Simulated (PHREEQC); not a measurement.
Make-up at 90 °C: 0.014 mol HF, 0.00031 mol KF, 0.00053 mol H4SiO4 and 0.014 mol H2SO4 per kg of water. Closed to the air; pH follows from the charge balance.

Computed with PHREEQC (ion-association model, phreeqc.dat).

Task: Give the saturation index SI = log(IAP/K) of Chalcedony (SiO2), SiO2(a) (SiO2), Quartz (SiO2), before anything precipitates. Which could form?

Result: Chalcedony -0.35; SiO2(a) -1.01; Quartz -0.09. All of them are undersaturated. (pH 1.84.)

Constants without temperature data keep their 25 °C values here. SiF6-2 is the database's only silicon fluoride.

A positive SI says that a solid can form, not how fast.
